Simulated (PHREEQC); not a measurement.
Model water analysis in mg/L, 25 °C, pH 6.4, pe 8.3: Na 2440; K 68.2; Ca 469; Mg 406; Cl 5750; S(6) as SO4 343; Alkalinity as HCO3 9.51; Br 3.75; Ba 2.75; Si as SiO2 90.1.

Valence states are taken as typed.

Computed with PHREEQC (ion-association model, phreeqc.dat).

The ionic strength is 0.196 mol/kgw and the specific conductance comes out as 16300 µS/cm. The density is 1.004 g/cm³. The charge-balance error is -1.5 %.

```json
[
 {"species": "Cl-", "molality": "0.164", "activity": "0.117", "log γ": "-0.144"},
 {"species": "Na+", "molality": "0.107", "activity": "0.0800", "log γ": "-0.126"},
 {"species": "Mg+2", "molality": "0.0161", "activity": "0.00554", "log γ": "-0.462"},
 {"species": "Ca+2", "molality": "0.0114", "activity": "0.00369", "log γ": "-0.490"},
 {"species": "SO4-2", "molality": "0.00210", "activity": "0.000620", "log γ": "-0.531"},
 {"species": "K+", "molality": "0.00175", "activity": "0.00125", "log γ": "-0.147"},
 {"species": "H4SiO4", "molality": "0.00151", "activity": "0.00158", "log γ": "0.020"},
 {"species": "MgSO4", "molality": "0.000771", "activity": "0.000806", "log γ": "0.020"},
 {"species": "CaSO4", "molality": "0.000389", "activity": "0.000407", "log γ": "0.020"},
 {"species": "NaSO4-", "molality": "0.000333", "activity": "0.000249", "log γ": "-0.126"},
 {"species": "HCO3-", "molality": "0.000137", "activity": "0.000102", "log γ": "-0.126"},
 {"species": "CO2", "molality": "8.78e-5", "activity": "9.19e-5", "log γ": "0.020"},
 {"species": "Br-", "molality": "4.74e-5", "activity": "3.30e-5", "log γ": "-0.157"},
 {"species": "Ba+2", "molality": "1.86e-5", "activity": "5.36e-6", "log γ": "-0.541"},
 {"species": "MgHCO3+", "molality": "9.20e-6", "activity": "6.63e-6", "log γ": "-0.143"},
 {"species": "KSO4-", "molality": "7.29e-6", "activity": "5.45e-6", "log γ": "-0.126"}
]
```

Precipitation was switched off in this run. The solution is supersaturated, for example in Barite, Quartz (slow to form), so a real one may precipitate; this is no full list.
